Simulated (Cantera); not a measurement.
# Reactions in the system F-Mg-N

Standard-state values (1 bar) from the NASA 1993 polynomials, evaluated with Cantera. Values are per mole of reaction as written; species without (g) are pure solids or liquids, kept so even where they would boil at 1 bar.

2 NF3(g) + 3 Mg ⇌ 3 MgF2 + N2(g)

```tsv
T (K)	ΔH° (kJ)	ΔS° (J/K)	ΔG° (kJ)	log10 K
1073	-3116.8	-250.6	-2847.9	138.63
1123	-3116.2	-250.1	-2835.4	131.88
1173	-3115.6	-249.5	-2822.9	125.70
1223	-3115.0	-249.0	-2810.4	120.03
1273	-3114.3	-248.5	-2798.0	114.81
```

2 N(g) + 3 MgF2 ⇌ 3 Mg + 2 NF3(g)

```tsv
T (K)	ΔH° (kJ)	ΔS° (J/K)	ΔG° (kJ)	log10 K
1073	2163.1	121.3	2033.0	-98.97
1123	2162.1	120.3	2026.9	-94.28
1173	2161.1	119.5	2020.9	-89.99
1223	2160.0	118.6	2015.0	-86.06
1273	2159.0	117.8	2009.1	-82.44
```
